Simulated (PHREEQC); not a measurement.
0.14 g of hydrous ferric oxide (600 m²/g; 0.2 weak and 0.005 strong sites per Fe, Dzombak-Morel constants, diffuse double layer) in 1 kg of water with 0.005 mol/kgw of an inert sodium salt and 0.00032 mol/kgw MgCl2, 2.4e-05 mol/kgw ZnSO4 and 1.3e-06 mol/kgw NaF, at 25 °C; the pH is set by adding NaOH or the inert anion's acid. Oxygen is held at 0.21 atm. No CO2 enters from the air. Precipitation was switched off in this run.

Base run: PHREEQC, ion-association model, wateq4f.dat. Each further column changes one thing. The table gives Zn sorbed (%).

```csv
pH,base,no electrostatic term (-no_edl),background salt from 0.005 to 0.0005 mol/kgw,oxide from 0.14 to 0.7 g/kgw,0.0015 mol/kgw CdCl2 added
4,0.0,0.0,0.0,0.1,0.0
5.33,3.9,9.1,3.8,14.2,1.5
6,22.5,35.0,22.8,64.8,4.3
7.33,88.3,97.1,89.0,99.7,40.9
8.67,98.6,99.3,98.5,100.0,27.9
10,50.0,59.8,48.1,100.0,0.3
10.67,23.6,28.9,22.6,100.0,0.1
12,0.2,0.1,0.2,99.5,0.0
```

In at least one series the solution becomes supersaturated in solids that the run did not let form, among them Brucite, Zn(OH)2-e.
